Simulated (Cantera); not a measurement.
Standard-state values (1 bar) from the NASA 1993 polynomials, evaluated with Cantera. Values are per mole of reaction as written; species without (g) are pure solids or liquids, kept so even where they would boil at 1 bar.

S₂(g) + Ni₃S₂ = Ni₃S₄

| T (K) | ΔH° (kJ) | ΔS° (J/K) | ΔG° (kJ) | log10 K |
|---|---|---|---|---|
| 448 | [?] | [?] | [?] | [?] |
| 473 | [?] | [?] | [?] | [?] |
| 498 | [?] | [?] | [?] | [?] |
| 523 | -208.8 | -165.1 | -122.5 | 12.23 |
| 548 | [?] | [?] | [?] | [?] |
| 573 | -207.4 | -162.5 | -114.3 | 10.42 |
| 598 | -206.6 | -161.1 | -110.3 | 9.63 |

Some entries are withheld; supply them.


- 448, ΔH° (kJ): -210.6
- 448, ΔS° (J/K): -168.7
- 448, ΔG° (kJ): -135.0
- 448, log10 K: 15.74
- 473, ΔH° (kJ): -210.1
- 473, ΔS° (J/K): -167.5
- 473, ΔG° (kJ): -130.8
- 473, log10 K: 14.44
- 498, ΔH° (kJ): -209.5
- 498, ΔS° (J/K): -166.3
- 498, ΔG° (kJ): -126.6
- 498, log10 K: 13.28
- 548, ΔH° (kJ): -208.1
- 548, ΔS° (J/K): -163.8
- 548, ΔG° (kJ): -118.4
- 548, log10 K: 11.28
